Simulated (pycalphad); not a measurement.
Computed with pycalphad from the COST 507 light-alloy database (1999), at 1 atm. The data set is of 1999 and partly superseded.

Al-7.6Si-3.12C (at.%): equilibrium cooling sequence

```csv
T (K),phases above,phases below
1469.4,AL4C3 + LIQUID,AL4C3 + AL8SIC7 + LIQUID
1443.5,AL4C3 + AL8SIC7 + LIQUID,AL8SIC7 + LIQUID
882.9,AL8SIC7 + LIQUID,AL8SIC7 + FCC_A1 + LIQUID
877.7,AL8SIC7 + FCC_A1 + LIQUID,AL4SIC4 + FCC_A1 + LIQUID
850.1,AL4SIC4 + FCC_A1 + LIQUID,AL4SIC4 + DIAMOND_A4 + FCC_A1
698 ± 1,AL4SIC4 + DIAMOND_A4 + FCC_A1,AL8SIC7 + DIAMOND_A4 + FCC_A1
```

Changes were sought between steps of 75 K, so a narrower field can be missed. At the top of the range, 1850 K, the alloy is not yet fully liquid: it holds LIQUID + AL4C3.

Database names, with the compositions (at.%) that they take in these runs: AL4C3: Al 57 C 43; AL8SIC7: Al 50 C 44 Si 6; AL4SIC4: Al 44 C 44 Si 11. FCC_A1 is fcc; DIAMOND_A4 is diamond (Si).
